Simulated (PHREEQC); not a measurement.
0.021 g of hydrous ferric oxide (600 m²/g; 0.2 weak and 0.005 strong sites per Fe, Dzombak-Morel constants, diffuse double layer) in 1 kg of water with 0.005 mol/kgw of an inert sodium salt and 5e-08 mol/kgw NaAsO2 and 3e-06 mol/kgw Na2HAsO4, at 25 °C; the pH is set by adding NaOH or the inert anion's acid. The system is closed to oxygen. No CO2 enters from the air. No solid was allowed to form.

The numbers come from PHREEQC with the ion-association model, wateq4f.dat.

**Question.** Predict As sorbed (%), As sorbed (%), surface charge σ (C/m²) at pH = 7.5, 9.5.

**Answer.** 
| pH | As sorbed (%) | As sorbed (%) | surface charge σ (C/m²) |
|---|---|---|---|
| 7.5 | 72.3 | 99.5 | 0.003 |
| 9.5 | 0.0 | 31.3 | -0.020 |

Complexes and solids missing from the database can't appear.
